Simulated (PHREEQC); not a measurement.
Part of a PHREEQC output (ion-association model, phreeqc.dat) (species under 1e-09 mol/kgw left out):

```
Initial solution 1.

-----------------------------Solution composition------------------------------

	Elements           Molality       Moles

	Na                3.160e-03   3.160e-03
	S(6)              2.430e-03   2.430e-03

----------------------------Description of solution----------------------------

                                       pH  =   2.865      Charge balance
                                       pe  =   4.000
    Specific Conductance (µS/cm,  25°C)  = 955
                        Density (g/cm³)  =   0.99731
                               Volume (L)  =   1.00300
                        Activity of water  =   1.000
                 Ionic strength (mol/kgw)  =   6.792e-03
                       Mass of water (kg)  =   1.000e+00
                 Total alkalinity (eq/kg)  =  -1.700e-03
                       Temperature (°C)  =  25.00
                  Electrical balance (eq)  =  -1.321e-13
 Percent error, 100*(Cat-|An|)/(Cat+|An|)  =  -0.00
                               Iterations  =   6
                                  Total H  = 1.110141e+02
                                  Total O  = 5.551594e+01

----------------------------Distribution of species----------------------------

                                               Log       Log       Log    mole V
   Species          Molality    Activity  Molality  Activity     Gamma  cm³/mol

   H+              1.476e-03   1.365e-03    -2.831    -2.865    -0.034      0.00
   H2O             5.551e+01   9.999e-01     1.744    -0.000     0.000     18.07
Na            3.160e-03
   Na+             3.136e-03   2.878e-03    -2.504    -2.541    -0.037     -1.40
   NaSO4-          2.432e-05   2.236e-05    -4.614    -4.651    -0.037     14.17
S(6)          2.430e-03
   SO4-2           2.181e-03   1.550e-03    -2.661    -2.810    -0.148     14.70
   HSO4-           2.244e-04   2.057e-04    -3.649    -3.687    -0.038     40.32
   NaSO4-          2.432e-05   2.236e-05    -4.614    -4.651    -0.037     14.17

------------------------------Saturation indices-------------------------------

  Phase               SI** log IAP   log K(298 K,   1 atm)

  H2(g)           -13.78    -16.88   -3.10  H2
  H2O(g)           -1.50     -0.00    1.50  H2O
  O2(g)           -55.73    -58.62   -2.89  O2

**For a gas, SI = log10(fugacity). Fugacity = pressure * phi / 1 atm.
  For ideal gases, phi = 1.
```

**Question.** What share of the S does its main species hold, and what mean charge does dissolved S carry?

**Answer.** SO4-2 holds 90 % of the S; over all its species the charge per S is -1.90.

No solid was allowed to form. Rows of some solids may be left out of the saturation table. The pe isn't typed and stays at its default of 4, so the indices of metals, sulfur and redox gases mean little.
